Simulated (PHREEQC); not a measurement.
Part of a PHREEQC output (ion-association model, wateq4f.dat) (species under 1e-09 mol/kgw left out):

```
Initial solution 1.

-----------------------------Solution composition------------------------------

	Elements           Molality       Moles

	P                 1.200e-02   1.200e-02
	S(6)              3.400e-05   3.400e-05
	Si                1.200e-06   1.200e-06

----------------------------Description of solution----------------------------

                                       pH  =   2.213      Charge balance
                                       pe  =   4.000
                        Activity of water  =   1.000
                 Ionic strength (mol/kgw)  =   6.643e-03
                       Mass of water (kg)  =   1.000e+00
                 Total alkalinity (eq/kg)  =  -1.207e-02
                       Temperature (°C)  =  25.00
                  Electrical balance (eq)  =   7.636e-17
 Percent error, 100*(Cat-|An|)/(Cat+|An|)  =   0.00
                               Iterations  =   9
                                  Total H  = 1.110485e+02
                                  Total O  = 5.555436e+01

----------------------------Distribution of species----------------------------

                                               Log       Log       Log    mole V
   Species          Molality    Activity  Molality  Activity     Gamma  cm³/mol

   H+              6.620e-03   6.128e-03    -2.179    -2.213    -0.033      0.00
   H2O             5.551e+01   9.997e-01     1.744    -0.000     0.000     18.07
P             1.200e-02
   H2PO4-          6.562e-03   6.036e-03    -2.183    -2.219    -0.036     (0)
   H3PO4           5.438e-03   5.446e-03    -2.265    -2.264     0.001     (0)
   HPO4-2          8.571e-08   6.115e-08    -7.067    -7.214    -0.147     (0)
S(6)          3.400e-05
   SO4-2           2.324e-05   1.657e-05    -4.634    -4.781    -0.147     (0)
   HSO4-           1.076e-05   9.875e-06    -4.968    -5.005    -0.037     (0)
Si            1.200e-06
   H4SiO4          1.200e-06   1.202e-06    -5.921    -5.920     0.001     (0)

------------------------------Saturation indices-------------------------------

  Phase               SI** log IAP   log K(298 K,   1 atm)

  Chalcedony       -2.37     -5.92   -3.55  SiO2
  Cristobalite     -2.33     -5.92   -3.59  SiO2
  H2(g)           -12.43    -15.58   -3.15  H2
  H2O(g)           -1.51     -0.00    1.51  H2O
  O2(g)           -58.34    -61.23   -2.89  O2
  Quartz           -1.94     -5.92   -3.98  SiO2
  Silicagel        -2.90     -5.92   -3.02  SiO2
  SiO2(a)          -3.21     -5.92   -2.71  SiO2

**For a gas, SI = log10(fugacity). Fugacity = pressure * phi / 1 atm.
  For ideal gases, phi = 1.
```

Question: What share of the P does its main species hold, and what mean charge does dissolved P carry?

Answer: H2PO4- holds 55 % of the P; over all its species the charge per P is -0.55.

Precipitation was switched off in this run. Species that the database lacks are ignored. H3PO4, which wateq4f.dat lacks, is added to it with the constant of phreeqc.dat. Rows of some solids may be left out of the saturation table. The pe isn't typed and stays at its default of 4, so the indices of metals, sulfur and redox gases mean little.
